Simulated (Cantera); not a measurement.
# Adiabatic ignition

An adiabatic, constant-volume homogeneous reactor starts with C₂H₄ : O₂ : N₂ = 1 : 1.88 : 7.05 (molar parts), equivalence ratio 1.6, at 1375 K and 22.0 bar.

Computed with Cantera and GRI-Mech 3.0 (53 species, 325 reactions). GRI-Mech 3.0 was tuned for natural gas; its chemistry of ethylene as a main component is partial and can be far from experiment. The pressure lies above the range GRI-Mech 3.0 was tuned for (to about 10 atm). Above 3000 K some thermodynamic fits are extrapolated.

```csv
t (s),T (K),P (bar),x C₂H₄,x O₂,x H₂O₂,x H₂O,x CH₂O,x CH₄,x HO₂
1.00e-6,1375,22.0,0.101,0.189,<1e-12,6.52e-10,7.95e-10,1.20e-10,3.21e-9
3.83e-6,1375,22.0,0.101,0.189,<1e-12,6.39e-9,7.68e-9,2.95e-9,2.91e-8
1.47e-5,1375,22.0,0.101,0.189,2.62e-9,4.17e-7,4.97e-7,2.62e-7,1.72e-6
5.62e-5,3291,59.4,<1e-12,0.000694,5.74e-7,0.109,2.10e-7,2.86e-10,2.74e-6
0.000215,3291,59.4,<1e-12,0.000694,5.74e-7,0.109,2.10e-7,2.86e-10,2.74e-6
0.000825,3291,59.4,<1e-12,0.000694,5.74e-7,0.109,2.10e-7,2.86e-10,2.74e-6
0.00316,3291,59.4,<1e-12,0.000694,5.74e-7,0.109,2.10e-7,2.86e-10,2.74e-6
0.0121,3291,59.4,<1e-12,0.000694,5.74e-7,0.109,2.10e-7,2.86e-10,2.74e-6
0.0464,3291,59.4,<1e-12,0.000694,5.74e-7,0.109,2.10e-7,2.86e-10,2.74e-6
0.178,3291,59.4,<1e-12,0.000694,5.74e-7,0.109,2.10e-7,2.86e-10,2.74e-6
0.681,3291,59.4,<1e-12,0.000694,5.74e-7,0.109,2.10e-7,2.86e-10,2.74e-6
2.61,3291,59.4,<1e-12,0.000694,5.74e-7,0.109,2.10e-7,2.86e-10,2.74e-6
10.0,3291,59.4,<1e-12,0.000694,5.74e-7,0.109,2.10e-7,2.86e-10,2.74e-6
```
x: mole fraction; the columns are a selection and need not sum to one.

The time of steepest temperature rise is 26.3 µs and the temperature at 10.0 s is 3291 K. The equilibrium temperature comes out as 3291 K. The x(C₂H₄) at 10.0 s is <1e-12 (gas-phase equilibrium <1e-12), the x(O₂) at 10.0 s is 0.000694 (gas-phase equilibrium 0.000694) and the x(H₂O₂) at 10.0 s is 5.74e-7 (gas-phase equilibrium 5.74e-7).
